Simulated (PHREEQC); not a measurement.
Solution (10 °C): 0.54 mol/kgw KCl, 0.11 mol/kgw NaHCO3 and 2.7 mol/kgw NaCl. Closed to the air; pH follows from the charge balance.

Computed with PHREEQC (Pitzer model, pitzer.dat).

### Question
Give the saturation index SI = log(IAP/K) of Sylvite (KCl), Halite (NaCl), before anything precipitates. Which could form?

### Answer
Sylvite -0.94; Halite -0.92. All of them are undersaturated. (pH 7.59.)

In brines, pH and single-ion activities rest on the MacInnes convention. Constants without temperature data keep their 25 °C values here.
